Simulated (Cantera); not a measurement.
A perfectly stirred reactor is fed with 7.13 % C₂H₄, 19.5 % O₂, 73.4 % N₂, equivalence ratio 1.1, at 1.00 bar; it is adiabatic with a 325 K inlet, and is followed from long to short residence time, starting on the burning branch (τ in s: 0.28, 0.083, 0.025, 0.0073, 0.0022, 0.00064, 0.00019, 5.6e-05, 1.7e-05, 5e-06).

Cantera simulation using GRI-Mech 3.0 (53 species, 325 reactions); the numbers are that mechanism's predictions, not measurements. GRI-Mech 3.0 was tuned for natural gas; its chemistry of ethylene as a main component is partial and can be far from experiment.

Problem. Predict: blow-out, bracketed by the residence times tried; x(C₂H₄) at τ = 0.280 s; x(O₂) at τ = 0.280 s; x(CH₄) at τ = 0.280 s; x(H₂O₂) at τ = 0.280 s; x(CH₂CO) at τ = 0.280 s; x(C₂H₄) at τ = 0.640 ms; x(O₂) at τ = 0.640 ms; x(CH₄) at τ = 0.640 ms; x(H₂O₂) at τ = 0.640 ms; x(CH₂CO) at τ = 0.640 ms.

Solution. 
```json
{
 "blow_out_bracketed_by_the_residence_times_tried": "burning at 56.0 µs, out at 17.0 µs",
 "x(C₂H₄) at τ = 0.280 s": "3.49e-7",
 "x(O₂) at τ = 0.280 s": "0.00330",
 "x(CH₄) at τ = 0.280 s": "3.91e-8",
 "x(H₂O₂) at τ = 0.280 s": "4.15e-8",
 "x(CH₂CO) at τ = 0.280 s": "6.53e-8",
 "x(C₂H₄) at τ = 0.640 ms": "5.24e-5",
 "x(O₂) at τ = 0.640 ms": "0.0156",
 "x(CH₄) at τ = 0.640 ms": "1.44e-6",
 "x(H₂O₂) at τ = 0.640 ms": "1.45e-7",
 "x(CH₂CO) at τ = 0.640 ms": "1.79e-5"
}
```
